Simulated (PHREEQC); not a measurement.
Part of a PHREEQC output (ion-association model, phreeqc.dat) (species under 1e-09 mol/kgw left out):

```
Initial solution 1.

-----------------------------Solution composition------------------------------

	Elements           Molality       Moles

	C(4)              4.400e-06   4.400e-06
	Cl                5.200e-02   5.200e-02
	Mg                2.600e-02   2.600e-02
	Si                1.600e-05   1.600e-05

----------------------------Description of solution----------------------------

                                       pH  =   5.910      Charge balance
                                       pe  =   4.000
    Specific Conductance (µS/cm,  20°C)  = 4752
                        Density (g/cm³)  =   1.00028
                               Volume (L)  =   1.00220
                        Activity of water  =   0.999
                 Ionic strength (mol/kgw)  =   7.800e-02
                       Mass of water (kg)  =   1.000e+00
                 Total alkalinity (eq/kg)  =   1.142e-17
                       Total CO2 (mol/kg)  =   4.400e-06
                       Temperature (°C)  =  20.00
                  Electrical balance (eq)  =   1.515e-17
 Percent error, 100*(Cat-|An|)/(Cat+|An|)  =   0.00
                               Iterations  =   7
                                  Total H  = 1.110125e+02
                                  Total O  = 5.550629e+01

----------------------------Distribution of species----------------------------

                                               Log       Log       Log    mole V
   Species          Molality    Activity  Molality  Activity     Gamma  cm³/mol

   H+              1.470e-06   1.230e-06    -5.833    -5.910    -0.077      0.00
   OH-             7.113e-09   5.560e-09    -8.148    -8.255    -0.107     -4.02
   H2O             5.551e+01   9.987e-01     1.744    -0.001     0.000     18.05
C(4)          4.400e-06
   CO2             2.966e-06   3.020e-06    -5.528    -5.520     0.008     34.19
   HCO3-           1.266e-06   1.018e-06    -5.898    -5.992    -0.095     24.69
   MgHCO3+         1.681e-07   1.325e-07    -6.774    -6.878    -0.103      5.48
Cl            5.200e-02
   Cl-             5.200e-02   4.086e-02    -1.284    -1.389    -0.105     18.13
Mg            2.600e-02
   Mg+2            2.600e-02   1.134e-02    -1.585    -1.945    -0.360    -21.04
   MgHCO3+         1.681e-07   1.325e-07    -6.774    -6.878    -0.103      5.48
   MgOH+           2.591e-08   2.113e-08    -7.586    -7.675    -0.089     (0)
Si            1.600e-05
   H4SiO4          1.600e-05   1.629e-05    -4.796    -4.788     0.008     52.53
   H3SiO4-         2.071e-09   1.632e-09    -8.684    -8.787    -0.103     28.06

------------------------------Saturation indices-------------------------------

  Phase               SI** log IAP   log K(293 K,   1 atm)

  Chalcedony       -1.18     -4.79   -3.61  SiO2
  Chrysotile      -12.78     20.05   32.83  Mg3Si2O5(OH)4
  CO2(g)           -4.11     -5.52   -1.41  CO2
  H2(g)           -19.86    -22.95   -3.09  H2
  H2O(g)           -1.63     -0.00    1.63  H2O
  O2(g)           -45.27    -48.13   -2.85  O2
  Quartz           -0.73     -4.79   -4.06  SiO2
  Sepiolite       -10.51      5.39   15.89  Mg2Si3O7.5OH:3H2O
  Sepiolite(d)    -13.27      5.39   18.66  Mg2Si3O7.5OH:3H2O
  SiO2(a)          -2.03     -4.79   -2.75  SiO2
  Talc            -11.50     10.48   21.98  Mg3Si4O10(OH)2

**For a gas, SI = log10(fugacity). Fugacity = pressure * phi / 1 atm.
  For ideal gases, phi = 1.
```

### Question
What share of the C does its main species hold, and what mean charge does dissolved C carry?

### Answer
CO2 holds 67 % of the C; over all its species the charge per C is -0.25.

This is a speciation only: nothing precipitates in the calculation. Rows of some solids may be left out of the saturation table. The pe isn't typed and stays at its default of 4, so the indices of metals, sulfur and redox gases mean little.
